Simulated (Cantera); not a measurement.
A Cantera script and what it prints.

```python
import numpy as np
import cantera as ct

gas_names = """
    C CN CO CO2 C2 CCN CNC C2N2 C2O C3 C3O2 C4 C4N2 C5 N NCO NO NO2 NO3 N2 N2O O O2 O3 Si SiC SiC2 SiN
    SiO SiO2 Si2 Si2C Si2N Si3
""".split()
cond_names = """
    C(gr) Si(cr) Si(L) SiC(b) SiO2(Lqz) SiO2(hqz) SiO2(L) Si2N2O(s) Si3N4(a)
""".split()


def load(file, names, dense=False):
    # The tables refer to 1 bar. Condensed volumes are neglected.
    table = {s.name: s for s in ct.Species.list_from_file(file)}
    out = []
    for n in names:
        d = dict(table[n].input_data)
        d["thermo"] = dict(d["thermo"], **{"reference-pressure": 1e5})
        if dense:
            d["equation-of-state"] = {"model": "constant-volume", "density": "1e6 g/cm^3"}
        out.append(ct.Species.from_dict(d))
    return out


gas = ct.Solution(thermo="ideal-gas", species=load("nasa_gas.yaml", gas_names))
cond = {s.name: ct.Solution(thermo="fixed-stoichiometry", species=[s], name=s.name)
        for s in load("nasa_condensed.yaml", cond_names, dense=True)}
atoms = {
    'Si3N4': {'Si': 3, 'N': 4},
    'CO2': {'C': 1, 'O': 2},
    'N2': {'N': 2},
}
top_T = {'C(gr)': 4500, 'SiC(b)': 3050, 'Si2N2O(s)': 2100, 'Si3N4(a)': 2400}  # K; cautious upper limits of use, not melting points


def equilibrate(T, P, feed):
    n = {}
    for name, mol in feed.items():
        for a, k in atoms[name].items():
            n[a] = n.get(a, 0.0) + k * mol
    gas.TPX = T, P, n
    mass = sum(n.values()) * gas.mean_molecular_weight
    gas.equilibrate("TP")
    valid = [c for c in cond.values() if c.min_temp <= T <= top_T.get(c.name, c.max_temp)]
    mix = ct.Mixture([(gas, mass / gas.mean_molecular_weight)] + [(c, 0.0) for c in valid])
    mix.T, mix.P = T, P
    mix.equilibrate("TP", solver="vcs", rtol=1e-11, max_steps=5000)
    return mix


results = []
feed = {'Si3N4': 1, 'CO2': 0.27, 'N2': 4.7}  # mol
for P in [0.1, 1.5, 22, 320, 4600, 68000, 1000000]:
    for T in [1400, 1450, 1500, 1550, 1600, 1650, 1700, 1750, 1800, 1850]:
        mix = equilibrate(T, P, feed)
        results.append((T, P, feed, dict(zip(mix.species_names, mix.species_moles))))

for T, P, feed, n in results:
    print(f"{T:7g} {P:10.4g}  " + (" + ".join(c for c in cond_names if n.get(c, 0) > 1e-12) or "gas only"))
```

It prints:

```
   1400        0.1  Si(cr) + SiC(b)
   1450        0.1  Si(cr) + SiC(b)
   1500        0.1  Si(cr) + SiC(b)
   1550        0.1  Si(cr) + SiC(b)
   1600        0.1  Si(cr) + SiC(b)
   1650        0.1  SiC(b)
   1700        0.1  SiC(b)
   1750        0.1  gas only
   1800        0.1  gas only
   1850        0.1  gas only
   1400        1.5  SiC(b) + Si2N2O(s) + Si3N4(a)
   1450        1.5  Si(cr) + SiC(b) + Si2N2O(s)
   1500        1.5  Si(cr) + SiC(b)
   1550        1.5  Si(cr) + SiC(b)
   1600        1.5  Si(cr) + SiC(b)
   1650        1.5  Si(cr) + SiC(b)
   1700        1.5  Si(L) + SiC(b)
   1750        1.5  Si(L) + SiC(b)
   1800        1.5  Si(L) + SiC(b)
   1850        1.5  SiC(b)
   1400         22  SiC(b) + Si2N2O(s) + Si3N4(a)
   1450         22  SiC(b) + Si2N2O(s) + Si3N4(a)
   1500         22  SiC(b) + Si2N2O(s) + Si3N4(a)
   1550         22  SiC(b) + Si2N2O(s) + Si3N4(a)
   1600         22  Si(cr) + SiC(b) + Si2N2O(s)
   1650         22  Si(cr) + SiC(b)
   1700         22  Si(L) + SiC(b)
   1750         22  Si(L) + SiC(b)
   1800         22  Si(L) + SiC(b)
   1850         22  Si(L) + SiC(b)
   1400        320  SiC(b) + Si2N2O(s) + Si3N4(a)
   1450        320  SiC(b) + Si2N2O(s) + Si3N4(a)
   1500        320  SiC(b) + Si2N2O(s) + Si3N4(a)
   1550        320  SiC(b) + Si2N2O(s) + Si3N4(a)
   1600        320  SiC(b) + Si2N2O(s) + Si3N4(a)
   1650        320  SiC(b) + Si2N2O(s) + Si3N4(a)
   1700        320  SiC(b) + Si2N2O(s) + Si3N4(a)
   1750        320  Si(L) + SiC(b) + Si2N2O(s)
   1800        320  Si(L) + SiC(b)
   1850        320  Si(L) + SiC(b)
   1400       4600  C(gr) + Si2N2O(s) + Si3N4(a)
   1450       4600  C(gr) + Si2N2O(s) + Si3N4(a)
   1500       4600  SiC(b) + Si2N2O(s) + Si3N4(a)
   1550       4600  SiC(b) + Si2N2O(s) + Si3N4(a)
   1600       4600  SiC(b) + Si2N2O(s) + Si3N4(a)
   1650       4600  SiC(b) + Si2N2O(s) + Si3N4(a)
   1700       4600  SiC(b) + Si2N2O(s) + Si3N4(a)
   1750       4600  SiC(b) + Si2N2O(s) + Si3N4(a)
   1800       4600  SiC(b) + Si2N2O(s) + Si3N4(a)
   1850       4600  SiC(b) + Si2N2O(s) + Si3N4(a)
   1400    6.8e+04  C(gr) + Si2N2O(s) + Si3N4(a)
   1450    6.8e+04  C(gr) + Si2N2O(s) + Si3N4(a)
   1500    6.8e+04  C(gr) + Si2N2O(s) + Si3N4(a)
   1550    6.8e+04  C(gr) + Si2N2O(s) + Si3N4(a)
   1600    6.8e+04  C(gr) + Si2N2O(s) + Si3N4(a)
   1650    6.8e+04  C(gr) + Si2N2O(s) + Si3N4(a)
   1700    6.8e+04  SiC(b) + Si2N2O(s) + Si3N4(a)
   1750    6.8e+04  SiC(b) + Si2N2O(s) + Si3N4(a)
   1800    6.8e+04  SiC(b) + Si2N2O(s) + Si3N4(a)
   1850    6.8e+04  SiC(b) + Si2N2O(s) + Si3N4(a)
   1400      1e+06  C(gr) + Si2N2O(s) + Si3N4(a)
   1450      1e+06  C(gr) + Si2N2O(s) + Si3N4(a)
   1500      1e+06  C(gr) + Si2N2O(s) + Si3N4(a)
   1550      1e+06  C(gr) + Si2N2O(s) + Si3N4(a)
   1600      1e+06  C(gr) + Si2N2O(s) + Si3N4(a)
   1650      1e+06  C(gr) + Si2N2O(s) + Si3N4(a)
   1700      1e+06  C(gr) + Si2N2O(s) + Si3N4(a)
   1750      1e+06  C(gr) + Si2N2O(s) + Si3N4(a)
   1800      1e+06  C(gr) + Si2N2O(s) + Si3N4(a)
   1850      1e+06  C(gr) + Si2N2O(s) + Si3N4(a)
```

Equilibrium computed with Cantera from the NASA thermochemical tables; the gas is ideal and each condensed phase is pure. Mutual solubility and eutectic melting of coexisting phases are not modelled.
